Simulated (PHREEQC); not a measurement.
Part of a PHREEQC output (ion-association model, wateq4f.dat) (species under 1e-09 mol/kgw left out):

```
Initial solution 1.

-----------------------------Solution composition------------------------------

	Elements           Molality       Moles

	C(4)              1.100e-02   1.100e-02
	Cd                5.700e-03   5.700e-03
	Cl                7.740e-02   7.740e-02
	Cu(2)             3.300e-02   3.300e-02
	Na                1.100e-02   1.100e-02

----------------------------Description of solution----------------------------

                                       pH  =   5.271      Charge balance
                                       pe  =   4.000
                        Activity of water  =   0.998
                 Ionic strength (mol/kgw)  =   9.098e-02
                       Mass of water (kg)  =   1.000e+00
                 Total alkalinity (eq/kg)  =   1.100e-02
                       Total CO2 (mol/kg)  =   1.100e-02
                       Temperature (°C)  =  55.00
                  Electrical balance (eq)  =  -2.987e-15
 Percent error, 100*(Cat-|An|)/(Cat+|An|)  =  -0.00
                               Iterations  =  11
                                  Total H  = 1.110228e+02
                                  Total O  = 5.553890e+01

----------------------------Distribution of species----------------------------

                                               Log       Log       Log    mole V
   Species          Molality    Activity  Molality  Activity     Gamma  cm³/mol

   H+              6.519e-06   5.354e-06    -5.186    -5.271    -0.086      0.00
   OH-             1.738e-08   1.317e-08    -7.760    -7.880    -0.120     (0)
   H2O             5.551e+01   9.979e-01     1.744    -0.001     0.000     18.28
C(4)          1.100e-02
   CO2             6.748e-03   6.891e-03    -2.171    -2.162     0.009     (0)
   CuHCO3+         3.063e-03   2.375e-03    -2.514    -2.624    -0.110     (0)
   HCO3-           8.474e-04   6.645e-04    -3.072    -3.178    -0.106     (0)
   CuCO3           3.242e-04   3.310e-04    -3.489    -3.480     0.009     (0)
   CdHCO3+         1.403e-05   1.088e-05    -4.853    -4.963    -0.110     (0)
   NaHCO3          3.128e-06   3.195e-06    -5.505    -5.496     0.009     (0)
   CO3-2           2.285e-08   8.643e-09    -7.641    -8.063    -0.422     (0)
   Cu(CO3)2-2      9.960e-09   3.602e-09    -8.002    -8.443    -0.442     (0)
   NaCO3-          6.938e-09   5.441e-09    -8.159    -8.264    -0.106     (0)
   CdCO3           3.482e-09   3.556e-09    -8.458    -8.449     0.009     (0)
Cd            5.700e-03
   CdCl+           3.573e-03   2.771e-03    -2.447    -2.557    -0.110     (0)
   Cd+2            1.432e-03   5.180e-04    -2.844    -3.286    -0.442     (0)
   CdCl2           6.395e-04   6.530e-04    -3.194    -3.185     0.009     (0)
   CdCl3-          4.096e-05   3.176e-05    -4.388    -4.498    -0.110     (0)
   CdHCO3+         1.403e-05   1.088e-05    -4.853    -4.963    -0.110     (0)
   CdOHCl          3.734e-07   3.813e-07    -6.428    -6.419     0.009     (0)
   CdOH+           7.816e-08   6.061e-08    -7.107    -7.217    -0.110     (0)
   CdCO3           3.482e-09   3.556e-09    -8.458    -8.449     0.009     (0)
   Cd2OH+3         1.080e-09   1.095e-10    -8.967    -9.961    -0.994     (0)
Cl            7.740e-02
   Cl-             6.728e-02   5.114e-02    -1.172    -1.291    -0.119     (0)
   CuCl+           4.873e-03   3.729e-03    -2.312    -2.428    -0.116     (0)
   CdCl+           3.573e-03   2.771e-03    -2.447    -2.557    -0.110     (0)
   CdCl2           6.395e-04   6.530e-04    -3.194    -3.185     0.009     (0)
   CuCl2           1.347e-04   1.375e-04    -3.871    -3.862     0.009     (0)
   CdCl3-          4.096e-05   3.176e-05    -4.388    -4.498    -0.110     (0)
   CdOHCl          3.734e-07   3.813e-07    -6.428    -6.419     0.009     (0)
   CuCl3-          5.285e-08   4.045e-08    -7.277    -7.393    -0.116     (0)
Cu(2)         3.300e-02
   Cu+2            1.818e-02   7.132e-03    -1.740    -2.147    -0.406     (0)
   CuCl+           4.873e-03   3.729e-03    -2.312    -2.428    -0.116     (0)
   Cu2(OH)2+2      3.201e-03   1.158e-03    -2.495    -2.936    -0.442     (0)
   CuHCO3+         3.063e-03   2.375e-03    -2.514    -2.624    -0.110     (0)
   CuCO3           3.242e-04   3.310e-04    -3.489    -3.480     0.009     (0)
   CuCl2           1.347e-04   1.375e-04    -3.871    -3.862     0.009     (0)
   CuOH+           1.737e-05   1.329e-05    -4.760    -4.876    -0.116     (0)
   Cu(OH)2         5.069e-06   5.177e-06    -5.295    -5.286     0.009     (0)
   CuCl3-          5.285e-08   4.045e-08    -7.277    -7.393    -0.116     (0)
   Cu(CO3)2-2      9.960e-09   3.602e-09    -8.002    -8.443    -0.442     (0)
Na            1.100e-02
   Na+             1.100e-02   8.549e-03    -1.959    -2.068    -0.109     (0)
   NaHCO3          3.128e-06   3.195e-06    -5.505    -5.496     0.009     (0)
   NaCO3-          6.938e-09   5.441e-09    -8.159    -8.264    -0.106     (0)

------------------------------Saturation indices-------------------------------

  Phase               SI** log IAP   log K(328 K,   1 atm)

  Atacamite         4.14     10.23    6.09  Cu2(OH)3Cl
  Azurite           6.61      8.29    1.68  Cu3(OH)2(CO3)2
  Cd(gamma)       -23.66    -11.29   12.37  Cd
  Cd(OH)2          -6.39      7.26   13.65  Cd(OH)2
  Cd(OH)2(a)       -5.08      7.26   12.34  Cd(OH)2
  CdCl2            -4.89     -5.87   -0.98  CdCl2
  CdCl2:2.5H2O     -4.04     -5.87   -1.83  CdCl2:2.5H2O
  CdCl2:H2O        -4.04     -5.87   -1.83  CdCl2:H2O
  CdMetal         -23.57    -11.29   12.28  Cd
  CdOHCl           -2.33      0.69    3.02  CdOHCl
  CO2(g)           -0.41     -2.16   -1.75  CO2
  Cu(OH)2           0.78      8.39    7.62  Cu(OH)2
  CuCO3            -0.58    -10.21   -9.63  CuCO3
  H2(g)           -18.54    -21.81   -3.27  H2
  H2O(g)           -0.81     -0.00    0.80  H2O
  Halite           -5.00     -3.36    1.64  NaCl
  Malachite         4.52      8.34    3.83  Cu2(OH)2CO3
  Melanothallite   -7.63     -4.73    2.90  CuCl2
  Monteponite      -4.85      7.26   12.11  CdO
  Nahcolite        -4.95     -5.25   -0.30  NaHCO3
  Natron          -11.95    -12.21   -0.26  Na2CO3:10H2O
  O2(g)           -36.92    -39.96   -3.05  O2
  Otavite           0.75    -11.35  -12.10  CdCO3
  Tenorite          1.80      8.39    6.60  CuO
  Thermonatrite   -12.14    -12.20   -0.06  Na2CO3:H2O
  Trona           -15.45    -17.45   -2.00  NaHCO3:Na2CO3:2H2O

**For a gas, SI = log10(fugacity). Fugacity = pressure * phi / 1 atm.
  For ideal gases, phi = 1.
```

Q: What share of the Cu does its main species hold, and what mean charge does dissolved Cu carry?

A: Cu+2 holds 55 % of the Cu; over all its species the charge per Cu is 1.54.

Precipitation was switched off in this run. Saturation is exceeded, for instance for Atacamite, Malachite; the values hold only as long as no solid forms. Constants without temperature data keep their 25 °C values here. Rows of some solids may be left out of the saturation table. The pe isn't typed and stays at its default of 4, so the indices of metals, sulfur and redox gases mean little. Solids whose constants lack an enthalpy keep their 25 °C log K in the table.
